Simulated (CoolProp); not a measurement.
The fluid at 293.15 K and 0.0168 MPa expands adiabatically to 0.00665 MPa with isentropic efficiency 0.85. The same conditions are run with several fluids, on thermodynamics alone (safety and materials aside).

Computed with CoolProp (reference Helmholtz-energy equation of state of each fluid (acetone: Lemmon 2006; isobutene: Lemmon 2005; CF4 (R14): Platzer 1990; propane: Lemmon 2009; vinyl chloride: Thol 2022)). The equations of Platzer and Polt are older, rougher fits.

```
fluid           work (kJ/kg)  final temperature (K)  final density (kg/m³)
--------------  ------------  ---------------------  ---------------------
acetone           (withheld)                  267.1                  0.176
isobutene               32.6             (withheld)                  0.166
CF4 (R14)               20.4                  262.3                  0.268
propane           (withheld)                  267.0             (withheld)
vinyl chloride          28.4             (withheld)                  0.194
```

**Question.** What belongs in the gaps?

**Answer.** 
- acetone, work (kJ/kg): 31.0
- isobutene, final temperature (K): 271.5
- propane, work (kJ/kg): 41.1
- propane, final density (kg/m³): 0.132
- vinyl chloride, final temperature (K): 258.0
